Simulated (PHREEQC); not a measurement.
Model water analysis in mg/L, 5 °C, pH 4.14, pe 8:

```
constituent   mg/L
-----------  -----
Na            1.11
K              167
Ca            46.6
Mg           0.236
Cl            31.1
S(6) as SO4    289
Sr           0.524
Zn            0.84
F             2.09
Cu(2)        0.968
```

Valence states are taken as typed.

The numbers come from PHREEQC with the ion-association model, wateq4f.dat.

Question: Give the saturation index SI = log(IAP/K) of Tenorite (CuO), Fluorite (CaF2), Goslarite (ZnSO4:7H2O), Chalcanthite (CuSO4:5H2O), Epsomite (MgSO4:7H2O), Gypsum (CaSO4:2H2O), before anything precipitates. Which could form?

Answer: Tenorite -5.21; Fluorite -0.38; Goslarite -5.76; Chalcanthite -5.09; Epsomite -5.69; Gypsum -1.31. All of them are undersaturated. (pH 4.14.)

At this temperature some constants are extrapolated from 25 °C, and those without enthalpy data are left unchanged.
